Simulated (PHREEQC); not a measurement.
Part of a PHREEQC output (ion-association model, wateq4f.dat) (species under 1e-09 mol/kgw left out):

```
Initial solution 1.

-----------------------------Solution composition------------------------------

	Elements           Molality       Moles

	F                 2.010e-02   2.010e-02
	Na                5.100e-03   5.100e-03
	P                 1.000e-04   1.000e-04

----------------------------Description of solution----------------------------

                                       pH  =   2.951      Charge balance
                                       pe  =   4.000
                        Activity of water  =   1.000
                 Ionic strength (mol/kgw)  =   6.296e-03
                       Mass of water (kg)  =   1.000e+00
                 Total alkalinity (eq/kg)  =  -1.510e-02
                       Temperature (°C)  =  45.00
                  Electrical balance (eq)  =   2.794e-16
 Percent error, 100*(Cat-|An|)/(Cat+|An|)  =   0.00
                               Iterations  =  10
                                  Total H  = 1.110277e+02
                                  Total O  = 5.550662e+01

----------------------------Distribution of species----------------------------

                                               Log       Log       Log    mole V
   Species          Molality    Activity  Molality  Activity     Gamma  cm³/mol

   H+              1.210e-03   1.119e-03    -2.917    -2.951    -0.034      0.00
   H2O             5.551e+01   9.996e-01     1.744    -0.000     0.000     18.19
F             2.010e-02
   HF              1.312e-02   1.314e-02    -1.882    -1.882     0.001     (0)
   F-              5.881e-03   5.383e-03    -2.231    -2.269    -0.038     (0)
   HF2-            3.305e-04   3.025e-04    -3.481    -3.519    -0.038     (0)
   H2F2            2.125e-04   2.129e-04    -3.673    -3.672     0.001     (0)
   NaF             1.443e-05   1.445e-05    -4.841    -4.840     0.001     (0)
Na            5.100e-03
   Na+             5.086e-03   4.665e-03    -2.294    -2.331    -0.038     (0)
   NaF             1.443e-05   1.445e-05    -4.841    -4.840     0.001     (0)
P             1.000e-04
   H2PO4-          8.409e-05   7.727e-05    -4.075    -4.112    -0.037     (0)
   H3PO4           1.590e-05   1.592e-05    -4.799    -4.798     0.001     (0)
   HPO4-2          6.699e-09   4.760e-09    -8.174    -8.322    -0.148     (0)

------------------------------Saturation indices-------------------------------

  Phase               SI** log IAP   log K(318 K,   1 atm)

  H2(g)           -13.90    -17.13   -3.23  H2
  H2O(g)           -1.03     -0.00    1.03  H2O
  O2(g)           -49.06    -52.07   -3.01  O2

**For a gas, SI = log10(fugacity). Fugacity = pressure * phi / 1 atm.
  For ideal gases, phi = 1.
```

Problem. What share of the F does its main species hold, and what mean charge does dissolved F carry?

Solution. HF holds 65 % of the F; over all its species the charge per F is -0.31.

This is a speciation only: nothing precipitates in the calculation. Species that the database lacks are ignored. H3PO4, which wateq4f.dat lacks, is added to it with the constant of phreeqc.dat. At this temperature some constants are extrapolated from 25 °C, and those without enthalpy data are left unchanged. Rows of some solids may be left out of the saturation table. The pe isn't typed and stays at its default of 4, so the indices of metals, sulfur and redox gases mean little. Solids whose constants lack an enthalpy keep their 25 °C log K in the table.
